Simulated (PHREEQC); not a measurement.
# Nickel, zinc or cadmium bath

Dissolve 0.00085 mol CdCl2, 0.32 mol NaCl and 0.00045 mol FeSO4 per kg of water at 25 °C. Closed to the air; pH follows from the charge balance.

Computed with PHREEQC (ion-association model, phreeqc.dat).

### Question
Give the saturation index SI = log(IAP/K) of Melanterite (FeSO4:7H2O), Halite (NaCl), Cd(OH)2 (Cd(OH)2), before anything precipitates. Which could form?

### Answer
Melanterite -5.87; Halite -2.86; Cd(OH)2 -5.63. All of them are undersaturated. (pH 6.41.)
